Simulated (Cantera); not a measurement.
A Cantera script and what it prints.

```python
import numpy as np
import cantera as ct

gas_names = """
    O2 F2
""".split()
cond_names = """
    Ca(L) CaF2(a) CaO(s)
""".split()


# ... load() reads the species with a 1 bar reference pressure and builds the phases ...
species = {s.name: s for s in load("nasa_gas.yaml", gas_names) + load("nasa_condensed.yaml", cond_names)}
T = 1300
g = {n: (s.thermo.h(T) - T * s.thermo.s(T)) / (ct.gas_constant * T * np.log(10)) for n, s in species.items()}
valid = cond_names  # the entries whose range holds T


def stable(la, lb):
    # potentials (over RT ln 10) of the two non-metals from log10 p(O2) and log10 p(F2) in bar
    mu = {}
    mu["O"] = (g["O2"] + la) / 2
    mu["F"] = (g["F2"] + lb) / 2
    cost = {}
    for n in valid:
        c = species[n].composition
        cost[n] = (g[n] - sum(c.get(e, 0) * m for e, m in mu.items())) / c["Ca"]
    return min(cost, key=cost.get)


results = []
for lb in [0, -3.1, -6.2, -9.3, -12.4, -15.6, -18.7, -21.8, -24.9, -28]:
    row = [stable(la, lb) for la in [-12, -11, -10, -9, -8, -7, -6, -5, -4, -3, -2, -1, 0, 1]]
    results.append(row)
    print(f"{lb:6.1f}  " + " ".join(f"{valid.index(n):x}" for n in row))
print("key: " + ", ".join(f"{i:x} {n}" for i, n in enumerate(valid)))
```

It prints:

```
   0.0  1 1 1 1 1 1 1 1 1 1 1 1 1 1
  -3.1  1 1 1 1 1 1 1 1 1 1 1 1 1 1
  -6.2  1 1 1 1 1 1 1 1 1 1 1 1 1 1
  -9.3  1 1 1 1 1 1 1 1 1 1 1 1 1 1
 -12.4  1 1 1 1 1 1 1 1 1 1 1 1 1 1
 -15.6  1 1 1 1 1 1 1 1 1 1 1 1 1 1
 -18.7  1 1 1 1 1 1 1 1 1 1 1 1 1 1
 -21.8  1 1 1 1 1 1 1 1 1 1 2 2 2 2
 -24.9  1 1 1 1 2 2 2 2 2 2 2 2 2 2
 -28.0  2 2 2 2 2 2 2 2 2 2 2 2 2 2
key: 0 Ca(L), 1 CaF2(a), 2 CaO(s)
```

Cantera with NASA thermochemical tables; ideal gases at 1 bar, condensed phases pure. Not in the tables: oxide halides.
